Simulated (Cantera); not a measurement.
An adiabatic, constant-volume homogeneous reactor starts with 11.7 % C2H4, 18.5 % O2, 69.7 % N2, equivalence ratio 1.9, at 1450 K and 7.20 bar.

Cantera simulation using GRI-Mech 3.0 (53 species, 325 reactions); the numbers are that mechanism's predictions, not measurements. GRI-Mech 3.0 was tuned for natural gas; its chemistry of ethylene as a main component is partial and can be far from experiment. Above 3000 K some thermodynamic fits are extrapolated.

### Question
Predict: time of steepest temperature rise; temperature at 1.00 s; equilibrium temperature; x(O2) at 1.00 s; x(HCO) at 1.00 s; x(NO) at 1.00 s; x(H2O) at 1.00 s; x(O) at 1.00 s.

### Answer
```
Property                                                              Result
---------------------------------  -----------------------------------------
time of steepest temperature rise                                    8.92 µs
temperature at 1.00 s                                                 3164 K
equilibrium temperature                                               3164 K
x(O2) at 1.00 s                    0.000232 (gas-phase equilibrium 0.000232)
x(HCO) at 1.00 s                     4.05e-6 (gas-phase equilibrium 4.05e-6)
x(NO) at 1.00 s                      0.00166 (gas-phase equilibrium 0.00166)
x(H2O) at 1.00 s                       0.0862 (gas-phase equilibrium 0.0862)
x(O) at 1.00 s                     0.000686 (gas-phase equilibrium 0.000686)
```
